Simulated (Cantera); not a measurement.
A Cantera script and what it prints.

```python
import numpy as np
import cantera as ct

gas_names = """
    F FO FO2 F2 F2O FS2F,fluorodisu H HF HOF HO2 HSO3F H2 H2F2 H2O H2O2 H2S H2SO4 H3F3 H4F4 H5F5 H6F6
    H7F7 O OH O2 O3 S SF SF2 SF3 SF4 SF5 SF6 SH SO SOF2 SO2 SO2F2 SO3 S2 S2F2,thiothiony S2O S8
""".split()
cond_names = """
    H2O(s) H2O(L) H2SO4(L) S(cr1) S(cr2) S(L)
""".split()


# ... load() reads the species with a 1 bar reference pressure and builds the phases ...
atoms = {
    'SF6': {'S': 1, 'F': 6},
    'H2O': {'H': 2, 'O': 1},
    'O2': {'O': 2},
}
top_T = {}  # K; cautious upper limits of use, not melting points


# ... equilibrate(T, P, feed) seeds the gas with the atoms and calls Mixture.equilibrate('TP', solver="vcs", rtol=1e-11, max_steps=5000) ...
results = []
feed = {'SF6': 1, 'H2O': 8.6, 'O2': 0.13}  # mol
T = 2498.15  # K
P = 4300  # Pa
mix = equilibrate(T, P, feed)
results.append((T, P, feed, dict(zip(mix.species_names, mix.species_moles))))
x = sorted(zip(gas.X, gas.species_names), reverse=True)
print(f"T = {T:g} K  P = {P:g} Pa  gas = {mix.phase_moles(0):.4g} mol")
print("   x: " + "  ".join(f"{s} {v:.3e}" for v, s in x if v > 1e-06))
print("   condensed (mol): " + ("  ".join(f"{mix.phase(i).name} {mix.phase_moles(i):.4g}"
      for i in range(1, mix.n_phases) if mix.phase_moles(i) > 1e-12) or "none"))
```

Output:

```
T = 2498.15 K  P = 4300 Pa  gas = 14.07 mol
   x: HF 4.258e-01  H2O 3.265e-01  SO2 6.365e-02  O2 5.568e-02  OH 4.094e-02  H2 3.932e-02  H 2.385e-02  O 1.634e-02  SO 7.166e-03  F 5.370e-04  S 2.034e-04  SH 3.323e-05  SO3 5.770e-06  HO2 4.340e-06  H2S 1.579e-06
   condensed (mol): none
```

Method: chemical equilibrium by Gibbs-energy minimisation in Cantera with the NASA 1993 tables (ideal gas, pure condensed phases).
